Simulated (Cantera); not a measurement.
Cantera run:

```python
import numpy as np
import cantera as ct

gas_names = [...]  # 139 gases of nasa_gas.yaml made of C, H, N, O, Pb
cond_names = """
    C(gr) C6H6(L) C7H8(L) C8H18(L),n-octa H2O(s) H2O(L) Pb(cr) Pb(L) PbO(rd) PbO(yw) PbO(L) PbO2(s)
    Pb3O4(s)
""".split()


# ... load() reads the species with a 1 bar reference pressure and builds the phases ...
atoms = {
    'Pb': {'Pb': 1},
    'NH3': {'N': 1, 'H': 3},
    'CO': {'C': 1, 'O': 1},
}
top_T = {'C(gr)': 4500, 'Pb3O4(s)': 820}  # K; cautious upper limits of use, not melting points


# ... equilibrate(T, P, feed) seeds the gas with the atoms and calls Mixture.equilibrate('TP', solver="vcs", rtol=1e-11, max_steps=5000) ...
results = []
P = 660000  # Pa
for T in [848, 998, 1148, 1298, 1448, 1598, 1748, 1898, 2048]:
    for m in [4.2, 5.4, 7, 9.1, 12, 15, 20, 26]:
        feed = {'Pb': 1, 'NH3': 0.32, 'CO': m}  # mol
        mix = equilibrate(T, P, feed)
        results.append((T, P, feed, dict(zip(mix.species_names, mix.species_moles))))

for T, P, feed, n in results:
    print(f"{T:7g} {feed['CO']:10.4g}  " + (" + ".join(c for c in cond_names if n.get(c, 0) > 1e-12) or "gas only"))
```

Output:

```
    848        4.2  C(gr) + Pb(L)
    848        5.4  C(gr) + Pb(L)
    848          7  C(gr) + Pb(L)
    848        9.1  C(gr) + Pb(L)
    848         12  C(gr) + Pb(L)
    848         15  C(gr) + Pb(L)
    848         20  C(gr) + Pb(L)
    848         26  C(gr) + Pb(L)
    998        4.2  C(gr) + Pb(L)
    998        5.4  C(gr) + Pb(L)
    998          7  C(gr) + Pb(L)
    998        9.1  C(gr) + Pb(L)
    998         12  C(gr) + Pb(L)
    998         15  C(gr) + Pb(L)
    998         20  C(gr) + Pb(L)
    998         26  C(gr) + Pb(L)
   1148        4.2  C(gr) + Pb(L)
   1148        5.4  C(gr) + Pb(L)
   1148          7  C(gr) + Pb(L)
   1148        9.1  C(gr) + Pb(L)
   1148         12  C(gr) + Pb(L)
   1148         15  C(gr) + Pb(L)
   1148         20  C(gr) + Pb(L)
   1148         26  C(gr) + Pb(L)
   1298        4.2  C(gr) + Pb(L)
   1298        5.4  C(gr) + Pb(L)
   1298          7  C(gr) + Pb(L)
   1298        9.1  C(gr) + Pb(L)
   1298         12  C(gr) + Pb(L)
   1298         15  C(gr) + Pb(L)
   1298         20  C(gr) + Pb(L)
   1298         26  C(gr) + Pb(L)
   1448        4.2  C(gr) + Pb(L)
   1448        5.4  C(gr) + Pb(L)
   1448          7  C(gr) + Pb(L)
   1448        9.1  C(gr) + Pb(L)
   1448         12  C(gr) + Pb(L)
   1448         15  C(gr) + Pb(L)
   1448         20  C(gr) + Pb(L)
   1448         26  C(gr) + Pb(L)
   1598        4.2  C(gr) + Pb(L)
   1598        5.4  C(gr) + Pb(L)
   1598          7  C(gr) + Pb(L)
   1598        9.1  C(gr) + Pb(L)
   1598         12  C(gr) + Pb(L)
   1598         15  C(gr) + Pb(L)
   1598         20  C(gr) + Pb(L)
   1598         26  C(gr) + Pb(L)
   1748        4.2  C(gr) + Pb(L)
   1748        5.4  C(gr) + Pb(L)
   1748          7  C(gr) + Pb(L)
   1748        9.1  C(gr) + Pb(L)
   1748         12  C(gr) + Pb(L)
   1748         15  C(gr) + Pb(L)
   1748         20  C(gr) + Pb(L)
   1748         26  C(gr) + Pb(L)
   1898        4.2  Pb(L)
   1898        5.4  Pb(L)
   1898          7  Pb(L)
   1898        9.1  Pb(L)
   1898         12  C(gr)
   1898         15  C(gr)
   1898         20  C(gr)
   1898         26  C(gr)
   2048        4.2  gas only
   2048        5.4  gas only
   2048          7  gas only
   2048        9.1  gas only
   2048         12  gas only
   2048         15  gas only
   2048         20  gas only
   2048         26  gas only
```

Method: chemical equilibrium by Gibbs-energy minimisation in Cantera with the NASA 1993 tables (ideal gas, pure condensed phases).
